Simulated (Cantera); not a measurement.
Input: 1 mol CH₄, 0.15 mol CO₂, 4 mol N₂, at 10.0 mbar.

Cantera equilibrium calculation (NASA polynomials, part measured and part estimated; ideal gas, pure solids and liquids). Candidate condensed phases: C, C₆H₆, C₇H₈, C₈H₁₈, H₂O; 136 gas species. Rates play no part.

### Question
At 1973 K, list the 4 most abundant gas species with their mole fractions, and the condensed phases.

### Answer
N₂ 0.629, H₂ 0.309, CO 0.0474, H 0.00750. Condensed: C(graphite).
